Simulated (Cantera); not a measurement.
Cantera run:

```python
import numpy as np
import cantera as ct

gas_names = [...]  # 139 gases of nasa_gas.yaml made of C, H, N, O, Pb
cond_names = """
    C(gr) C6H6(L) C7H8(L) C8H18(L),n-octa H2O(s) H2O(L) Pb(cr) Pb(L) PbO(rd) PbO(yw) PbO(L) PbO2(s)
    Pb3O4(s)
""".split()


# ... load() reads the species with a 1 bar reference pressure and builds the phases ...
atoms = {
    'PbO': {'Pb': 1, 'O': 1},
    'CO': {'C': 1, 'O': 1},
    'N2': {'N': 2},
    'CH4': {'C': 1, 'H': 4},
}
top_T = {'C(gr)': 4500, 'Pb3O4(s)': 820}  # K; cautious upper limits of use, not melting points


# ... equilibrate(T, P, feed) seeds the gas with the atoms and calls Mixture.equilibrate('TP', solver="vcs", rtol=1e-11, max_steps=5000) ...
results = []
feed = {'PbO': 1, 'CO': 0.91, 'N2': 10, 'CH4': 5.7}  # mol
P = 160  # Pa
for T in [1575, 1625, 1675, 1725, 1775, 1825, 1875, 1925, 1975, 2025, 2075]:
    mix = equilibrate(T, P, feed)
    results.append((T, P, feed, dict(zip(mix.species_names, mix.species_moles))))

top = {s: max(r[3][s] / sum(r[3][g] for g in gas_names) for r in results) for s in gas_names}
cols = sorted((s for s in top if top[s] > 1e-06), key=lambda s: -top[s])[:7]
seen = [c for c in cond_names if any(r[3].get(c, 0) > 1e-12 for r in results)]
print("log10 of partial pressures in bar; condensed amounts in mol")
print(f"{'T/K':>10s}" + "".join(f"{s[:9]:>10s}" for s in cols + seen))
for T, P, feed, n in results:
    ng = sum(n[g] for g in gas_names)
    print(f"{T:10.4g}" + "".join(f"{np.log10(max(n[s] / ng * P / 1e5, 1e-99)):10.3f}" for s in cols)
          + "".join(f"{n.get(c, 0):10.4g}" for c in seen))
```

Output:

```
log10 of partial pressures in bar; condensed amounts in mol
       T/K        H2        N2        CO         H        Pb       HCN C2H2,acet     C(gr)
      1575    -3.126    -3.182    -3.901    -5.944    -4.182    -5.911    -7.801      4.68
      1625    -3.126    -3.182    -3.901    -5.715    -4.182    -5.777    -7.575     4.673
      1675    -3.127    -3.183    -3.901    -5.499    -4.182    -5.651    -7.363     4.664
      1725    -3.128    -3.183    -3.901    -5.295    -4.182    -5.533    -7.163     4.652
      1775    -3.129    -3.184    -3.902    -5.103    -4.183    -5.422    -6.976     4.637
      1825    -3.131    -3.185    -3.902    -4.922    -4.183    -5.318    -6.799     4.619
      1875    -3.134    -3.186    -3.903    -4.751    -4.184    -5.220    -6.634     4.597
      1925    -3.138    -3.188    -3.904    -4.589    -4.185    -5.128    -6.478      4.57
      1975    -3.144    -3.190    -3.906    -4.436    -4.187    -5.041    -6.331     4.538
      2025    -3.151    -3.193    -3.908    -4.291    -4.189    -4.961    -6.194     4.501
      2075    -3.160    -3.196    -3.910    -4.155    -4.191    -4.886    -6.067     4.458
```

Cantera equilibrium calculation (NASA polynomials, part measured and part estimated; ideal gas, pure solids and liquids).
